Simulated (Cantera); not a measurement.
An isothermal, constant-pressure homogeneous reactor starts with C₂H₆ : O₂ : N₂ = 0.028 : 0.02 : 1 (molar parts), equivalence ratio 4.9, at 1500 K and 10.9 atm.

Model: GRI-Mech 3.0 (53 species, 325 reactions), integrated in Cantera. GRI-Mech 3.0 stops at C3 and has no aromatics, soot or wall deposition, so with more carbon than oxygen in the feed, carbon stays in small species such as C2H2 where larger ones or solid carbon would form. The temperature is held fixed by assumption; the heat of reaction is taken as removed at once.

One state of this run: x C₂H₆ = 0.000372; x O₂ = 0.00305; x C₂H₂ = 0.00450; x H = 1.98e-5; x CO = 0.0154; x CH₃ = 9.11e-5. x: mole fraction; the columns are a selection and need not sum to one.

### Question
Which value of t (s) does it belong to?
A) 10.9
B) 0.000168
C) 0.0141
D) 1.83e-5

### Answer
B, 0.000168
